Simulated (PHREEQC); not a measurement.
Predominance of Cd at 25 °C: total Cd 0.002 mol/kgw, in an inert sodium salt; pH is set by adding NaOH or an inert acid, and the ionic strength runs from 0.011 to 0.54 mol/kgw over the map. No CO2 enters from the air. The second axis is log10 of total C(4) in mol/kgw; Cd is present as Cd, under 0.21 atm of O2. Solids allowed: Cd(OH)2, Otavite. Others were left out.  Each point names the form that holds most of the Cd.

All values are PHREEQC results (ion-association model, wateq4f.dat), not measurements.

```
log total C(4) | pH from 1 to 13 in steps of 1
    -1 | 1 1 1 1 3 3 3 3 3 3 3 2 2
 -1.42 | 1 1 1 1 3 3 3 3 3 3 3 2 2
 -1.83 | 1 1 1 1 3 3 3 3 3 3 3 2 2
 -2.25 | 1 1 1 1 1 3 3 3 3 3 3 2 2
 -2.67 | 1 1 1 1 1 3 3 3 3 3 3 2 2
 -3.08 | 1 1 1 1 1 1 1 1 2 2 2 2 2
  -3.5 | 1 1 1 1 1 1 1 1 2 2 2 2 2
 -3.92 | 1 1 1 1 1 1 1 1 2 2 2 2 2
 -4.33 | 1 1 1 1 1 1 1 1 2 2 2 2 2
 -4.75 | 1 1 1 1 1 1 1 1 2 2 2 2 2
 -5.17 | 1 1 1 1 1 1 1 1 2 2 2 2 2
 -5.58 | 1 1 1 1 1 1 1 1 2 2 2 2 2
    -6 | 1 1 1 1 1 1 1 1 2 2 2 2 2
```

Key: 1 = Cd+2, 2 = Cd(OH)2 (solid), 3 = Otavite (solid).

Phases and species missing from the database can't appear, and slow reactions may keep a real system off this map.
